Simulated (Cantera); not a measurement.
# Stirred combustor or abatement burner

A perfectly stirred reactor is fed with CH₄ : CO : O₂ : N₂ : CO₂ = 1 : 0.16 : 2.08 : 7.82 : 0.56 (molar parts), equivalence ratio 1.0, at 0.260 bar; it is adiabatic with a 325 K inlet, and is followed from long to short residence time, starting on the burning branch (τ in s: 0.087, 0.027, 0.0081, 0.0025, 0.00076, 0.00023, 7.1e-05, 2.2e-05, 6.6e-06).

Cantera simulation using GRI-Mech 3.0 (53 species, 325 reactions); the numbers are that mechanism's predictions, not measurements.

| τ (s) | T (K) | x CH₄ | x CO | x O₂ | x N₂O | x CH₃ | x CH₂CO | x H₂O₂ |
|---|---|---|---|---|---|---|---|---|
| 0.087 | 2012 | 9.40e-6 | 0.0218 | 0.0125 | 3.83e-8 | 3.65e-6 | 1.85e-9 | 3.90e-8 |
| 0.027 | 1940 | 2.19e-5 | 0.0271 | 0.0161 | 3.39e-8 | 7.39e-6 | 3.92e-9 | 6.13e-8 |
| 0.0081 | 1852 | 5.68e-5 | 0.0325 | 0.0200 | 3.04e-8 | 1.62e-5 | 9.80e-9 | 1.02e-7 |
| 0.0025 | 1762 | 0.000161 | 0.0372 | 0.0240 | 2.75e-8 | 3.85e-5 | 3.38e-8 | 1.66e-7 |
| 0.00076 | 1672 | 0.000563 | 0.0435 | 0.0295 | 2.48e-8 | 0.000112 | 2.14e-7 | 2.55e-7 |
| 0.00023 | 325 | 0.0861 | 0.0138 | 0.179 | <1e-12 | <1e-12 | <1e-12 | <1e-12 |
| 7.1e-5 | 325 | 0.0861 | 0.0138 | 0.179 | <1e-12 | <1e-12 | <1e-12 | <1e-12 |
| 2.2e-5 | 325 | 0.0861 | 0.0138 | 0.179 | <1e-12 | <1e-12 | <1e-12 | <1e-12 |
| 6.6e-6 | 325 | 0.0861 | 0.0138 | 0.179 | <1e-12 | <1e-12 | <1e-12 | <1e-12 |
x: mole fraction; the columns are a selection and need not sum to one.
